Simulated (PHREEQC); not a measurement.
Part of a PHREEQC output (ion-association model, wateq4f.dat) (species under 1e-09 mol/kgw left out):

```
Initial solution 1.

-----------------------------Solution composition------------------------------

	Elements           Molality       Moles

	Cl                1.600e-03   1.600e-03
	N(-3)             4.000e-01   4.000e-01
	Na                2.200e-03   2.200e-03
	Si                1.100e-03   1.100e-03
	Tma               1.600e-03   1.600e-03

----------------------------Description of solution----------------------------

                                       pH  =  11.668      Charge balance
                                       pe  =   4.000
                        Activity of water  =   0.993
                 Ionic strength (mol/kgw)  =   6.160e-03
                       Mass of water (kg)  =   1.000e+00
                 Total alkalinity (eq/kg)  =   4.022e-01
                       Temperature (°C)  =  20.00
                  Electrical balance (eq)  =   1.941e-15
 Percent error, 100*(Cat-|An|)/(Cat+|An|)  =   0.00
                               Iterations  =  10
                                  Total H  = 1.122215e+02
                                  Total O  = 5.551403e+01

----------------------------Distribution of species----------------------------

                                               Log       Log       Log    mole V
   Species          Molality    Activity  Molality  Activity     Gamma  cm³/mol

   OH-             3.416e-03   3.142e-03    -2.466    -2.503    -0.036     (0)
   H2O             5.551e+01   9.930e-01     1.744    -0.003     0.000     18.05
Cl            1.600e-03
   Cl-             1.600e-03   1.472e-03    -2.796    -2.832    -0.036     (0)
N(-3)         4.000e-01
   NH3             3.977e-01   3.977e-01    -0.400    -0.400     0.000     (0)
   NH4+            2.330e-03   2.145e-03    -2.633    -2.669    -0.036     (0)
Na            2.200e-03
   Na+             2.200e-03   2.027e-03    -2.658    -2.693    -0.036     (0)
Si            1.100e-03
   H3SiO4-         1.053e-03   9.691e-04    -2.978    -3.014    -0.036     (0)
   H2SiO4-2        3.028e-05   2.197e-05    -4.519    -4.658    -0.139     (0)
   H4SiO4          1.686e-05   1.688e-05    -4.773    -4.773     0.001     (0)
Tma           1.600e-03
   Tma+            1.600e-03   1.473e-03    -2.796    -2.832    -0.036     (0)

------------------------------Saturation indices-------------------------------

  Phase               SI** log IAP   log K(293 K,   1 atm)

  Chalcedony       -1.16     -4.77   -3.61  SiO2
  Cristobalite     -1.11     -4.77   -3.66  SiO2
  H2(g)           -31.34    -34.46   -3.13  H2
  H2O(g)           -1.64     -0.00    1.64  H2O
  Halite           -7.10     -5.53    1.57  NaCl
  NH3(g)           -2.27     -0.40    1.87  NH3
  O2(g)           -22.24    -25.10   -2.85  O2
  Quartz           -0.71     -4.77   -4.06  SiO2
  Silicagel        -1.69     -4.77   -3.07  SiO2
  SiO2(a)          -2.01     -4.77   -2.75  SiO2

**For a gas, SI = log10(fugacity). Fugacity = pressure * phi / 1 atm.
  For ideal gases, phi = 1.
```

**Question.** What share of the Si does its main species hold, and what mean charge does dissolved Si carry?

**Answer.** H3SiO4- holds 96 % of the Si; over all its species the charge per Si is -1.01.

Precipitation was switched off in this run. Complexes and solids missing from the database can't appear. (CH3)4N+ isn't in the database: it is added as a free cation with an ion size of 4 Å. Rows of some solids may be left out of the saturation table. The pe isn't typed and stays at its default of 4, so the indices of metals, sulfur and redox gases mean little.
